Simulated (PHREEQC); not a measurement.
Synthetic water in mg/L, 20 °C, pH 8.04, pe 0.9:

```json
[
 {"constituent": "Na", "mg/L": "106"},
 {"constituent": "K", "mg/L": "6.85"},
 {"constituent": "Ca", "mg/L": "95.4"},
 {"constituent": "Mg", "mg/L": "36.4"},
 {"constituent": "Cl", "mg/L": "339"},
 {"constituent": "S(6) as SO4", "mg/L": "22.8"},
 {"constituent": "Alkalinity as HCO3", "mg/L": "172"},
 {"constituent": "Fe(2)", "mg/L": "11.7"},
 {"constituent": "Ba", "mg/L": "2.75"},
 {"constituent": "Sr", "mg/L": "8.18"}
]
```

Valence states are taken as typed.

Equilibrium calculation in PHREEQC: ion-association model, phreeqc.dat.

```json
{
 "ionic_strength": "0.0169 mol/kgw",
 "specific_conductance": "1250 µS/cm",
 "charge_balance_error": "1.3 %"
}
```

| species | molality | activity | log γ |
|---|---|---|---|
| Cl- | 0.00957 | 0.00840 | -0.057 |
| Na+ | 0.00461 | 0.00406 | -0.055 |
| HCO3- | 0.00257 | 0.00227 | -0.053 |
| Ca+2 | 0.00229 | 0.00140 | -0.214 |
| Mg+2 | 0.00144 | 0.000890 | -0.210 |
| SO4-2 | 0.000184 | 0.000112 | -0.218 |
| K+ | 0.000175 | 0.000154 | -0.057 |
| Fe+2 | 0.000155 | 9.59e-5 | -0.210 |

Precipitation was switched off in this run. Examples of supersaturated solids here: Siderite, Barite. Others may be too.
